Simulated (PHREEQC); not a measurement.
## Alkaline etch or developer: an equilibrium model

Solution (20 °C): 0.25 mol TMAH, 0.0019 mol K2SiO3 and 0.0066 mol (CH3)4NCl per kg of water. Closed to the air; pH follows from the charge balance.

Computed with PHREEQC (ion-association model, phreeqc.dat).

**Question.** Give the saturation index SI = log(IAP/K) of Sylvite (KCl), Quartz (SiO2), before anything precipitates. Which could form?

**Answer.** Sylvite -5.79; Quartz -2.91. All of them are undersaturated. (pH 13.40.)

(CH3)4N+ isn't in the database: it is added as a free cation with an ion size of 4 Å.
